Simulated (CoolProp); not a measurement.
A single-stage vapour-compression cycle with the fluid: evaporating at 203.15 K (dew point), condensing at 224.15 K (bubble point), superheat 8 K, subcooling 0 K, compressor efficiency 0.9, no pressure losses. The same conditions are run with several fluids, on thermodynamics alone (safety and materials aside).

The numbers come from the reference Helmholtz-energy equation of state of each fluid (CH3F (R41): Lemmon 2006; propane: Lemmon 2009; ethane: Bücker 2006; hydrogen sulfide: Lemmon 2006; CHF3 (R23): Penoncello 2003; chlorine: Thol 2021) in CoolProp.

```tsv
fluid	cooling COP	pressure ratio	discharge temperature (K)	refrigerating effect (kJ/kg)	volumetric capacity (kJ/m³)
CH3F (R41)	7.64	2.58	268.5	441	1410
propane	7.99	3.03	250.1	418	259
ethane	7.74	2.29	251.5	421	1910
hydrogen sulfide	7.67	2.88	281.4	524	622
CHF3 (R23)	7.66	2.57	256.7	208	1700
chlorine	7.58	3.31	294.1	290	177
```
